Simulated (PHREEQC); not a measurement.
Solution (45 °C): 0.026 mol/kgw BaCl2, 0.0056 mol/kgw NaF and 3.8e-05 mol/kgw KCl. Closed to the air; pH follows from the charge balance.

Equilibrium calculation in PHREEQC: ion-association model, wateq4f.dat.

Give the saturation index SI = log(IAP/K) of Halite (NaCl), BaF2 (BaF2), before anything precipitates. Which could form?

Halite -5.38; BaF2 -1.02. All of them are undersaturated. (pH 7.16.)

Constants without temperature data keep their 25 °C values here.
